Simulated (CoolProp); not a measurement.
n-dodecane at 298.15 K and 1.99 MPa is throttled through a valve to 0.584 MPa with no heat exchange. Each further row changes one setting.

The numbers come from the reference Helmholtz-energy equation of state, Lemmon 2004 in CoolProp. It is a short technical equation, of lower accuracy than the large ones.

```csv
case,temperature change (K),final density (kg/m³)
as stated,[?],746
outlet pressure 0.175 MPa,[?],[?]
outlet pressure 0.759 MPa,[?],746
```

### Question
Fill in the missing entries.

### Answer

- as stated, temperature change (K): +0.6
- outlet pressure 0.175 MPa, temperature change (K): +0.8
- outlet pressure 0.175 MPa, final density (kg/m³): 745
- outlet pressure 0.759 MPa, temperature change (K): +0.5
